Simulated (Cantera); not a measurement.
Adiabatic ignition

An adiabatic, constant-pressure homogeneous reactor starts with 12.8 % C₂H₄, 18.3 % O₂, 68.8 % N₂, at 1300 K and 1.00 bar.

Model: GRI-Mech 3.0 (53 species, 325 reactions), integrated in Cantera. GRI-Mech 3.0 was tuned for natural gas; its chemistry of ethylene as a main component is partial and can be far from experiment.

| t (s) | T (K) | x C₂H₄ | x O₂ | x CH₂O | x CH₂ | x HCN | x CO₂ | x H₂O |
|---|---|---|---|---|---|---|---|---|
| 2.00e-6 | 1300 | 0.128 | 0.183 | 1.64e-11 | <1e-12 | <1e-12 | <1e-12 | 7.96e-12 |
| 5.70e-6 | 1300 | 0.128 | 0.183 | 1.24e-10 | <1e-12 | <1e-12 | <1e-12 | 9.15e-11 |
| 1.62e-5 | 1300 | 0.128 | 0.183 | 1.61e-9 | <1e-12 | <1e-12 | <1e-12 | 1.38e-9 |
| 4.62e-5 | 1300 | 0.128 | 0.183 | 1.66e-7 | <1e-12 | <1e-12 | 6.07e-12 | 1.46e-7 |
| 0.000132 | 2640 | 1.55e-5 | 0.000130 | 3.22e-5 | 0.000114 | 0.000299 | 0.0192 | 0.0913 |
| 0.000375 | 2628 | 2.00e-8 | 8.80e-6 | 5.98e-7 | 2.63e-6 | 0.000291 | 0.0165 | 0.0739 |
| 0.00107 | 2598 | <1e-12 | 1.94e-5 | 1.10e-8 | 1.18e-11 | 3.69e-6 | 0.0165 | 0.0724 |
| 0.00304 | 2589 | <1e-12 | 2.46e-5 | 1.03e-8 | 4.60e-12 | 3.15e-7 | 0.0166 | 0.0722 |
| 0.00866 | 2590 | <1e-12 | 2.49e-5 | 1.03e-8 | 4.46e-12 | 2.23e-7 | 0.0166 | 0.0723 |
| 0.0247 | 2590 | <1e-12 | 2.50e-5 | 1.03e-8 | 4.43e-12 | 2.03e-7 | 0.0166 | 0.0723 |
| 0.0702 | 2590 | <1e-12 | 2.50e-5 | 1.03e-8 | 4.43e-12 | 2.02e-7 | 0.0166 | 0.0723 |
| 0.200 | 2590 | <1e-12 | 2.50e-5 | 1.03e-8 | 4.43e-12 | 2.02e-7 | 0.0166 | 0.0723 |
x: mole fraction; the columns are a selection and need not sum to one.

```
Quantity                                                            Result
---------------------------------  ---------------------------------------
time of steepest temperature rise                                 0.110 ms
temperature at 0.200 s                                              2590 K
equilibrium temperature                                             2590 K
x(C₂H₄) at 0.200 s                   <1e-12 (gas-phase equilibrium <1e-12)
x(O₂) at 0.200 s                   2.50e-5 (gas-phase equilibrium 2.50e-5)
x(CH₂O) at 0.200 s                 1.03e-8 (gas-phase equilibrium 1.03e-8)
```
